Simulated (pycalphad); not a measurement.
An equivalent pycalphad script:

```python
from pycalphad import Database, equilibrium, calculate, variables as v
import numpy as np
db = Database('COST507.tdb')
comps = ['AL', 'SI', 'C', 'VA']
phases = ['AL4C3', 'AL4SIC4', 'AL8SIC7', 'CSI', 'DIAMOND_A4', 'FCC_A1', 'GRAPHITE', 'LIQUID']
eq = equilibrium(db, comps, phases, {v.X('SI'): 0.0122, v.X('C'): 0.0248, v.T: np.arange(1850, 499, -75), v.P: 101325, v.N: 1}, output=['HM', 'SM'])
```

CALPHAD calculation (pycalphad, COST 507 light-alloy database (1999)), 1 atm. The data set is of 1999 and partly superseded. Phase fractions are per mole of atoms.

Results at three of the temperatures:

```
T = 950.00 K, P = 101325 Pa, N = 1 mol of atoms
G = -40079 J/mol, H = 26885 J/mol, S = 70.49 J/(mol K)  (SER reference)
chemical potentials (J/mol): Al -39120, Si -54033, C -70437
phase             fraction      x(Al)      x(Si)       x(C)
LIQUID              0.9428     0.9892     0.0108   1.17e-09
AL8SIC7             0.0324     0.5000     0.0625     0.4375
AL4C3               0.0248     0.5712   0.000264     0.4286
```

```
T = 875.00 K, P = 101325 Pa, N = 1 mol of atoms
G = -35374 J/mol, H = 14454 J/mol, S = 56.95 J/(mol K)  (SER reference)
chemical potentials (J/mol): Al -34472, Si -29631, C -73224
phase             fraction      x(Al)      x(Si)       x(C)
FCC_A1              0.9433     0.9908     0.0092   8.49e-13
AL8SIC7             0.0567     0.5000     0.0625     0.4375
```

```
T = 575.00 K, P = 101325 Pa, N = 1 mol of atoms
G = -20124 J/mol, H = 5245 J/mol, S = 44.12 J/(mol K)  (SER reference)
chemical potentials (J/mol): Al -18844, Si -12999, C -73330
phase             fraction      x(Al)      x(Si)       x(C)
FCC_A1              0.9352     0.9994    0.00059      1e-14
AL8SIC7             0.0567     0.5000     0.0625     0.4375
DIAMOND_A4          0.0081   4.26e-10     1.0000      1e-14
```

Changes of the phase set, refined by bisection:

```
T (K)                     phases above                   phases below
-------  -----------------------------  -----------------------------
978.4                   AL4C3 + LIQUID       AL4C3 + AL8SIC7 + LIQUID
927.8         AL4C3 + AL8SIC7 + LIQUID      AL8SIC7 + FCC_A1 + LIQUID
880.5        AL8SIC7 + FCC_A1 + LIQUID               AL8SIC7 + FCC_A1
866.2                 AL8SIC7 + FCC_A1     AL4SIC4 + AL8SIC7 + FCC_A1
796.3       AL4SIC4 + AL8SIC7 + FCC_A1               AL4SIC4 + FCC_A1
754.6                 AL4SIC4 + FCC_A1  AL4SIC4 + DIAMOND_A4 + FCC_A1
698 ± 1  AL4SIC4 + DIAMOND_A4 + FCC_A1  AL8SIC7 + DIAMOND_A4 + FCC_A1
```

Database names, with the compositions (at.%) that they take in these runs: AL4C3: Al 57 C 43; AL8SIC7: Al 50 C 44 Si 6; AL4SIC4: Al 44 C 44 Si 11. FCC_A1 is fcc; DIAMOND_A4 is diamond (Si).
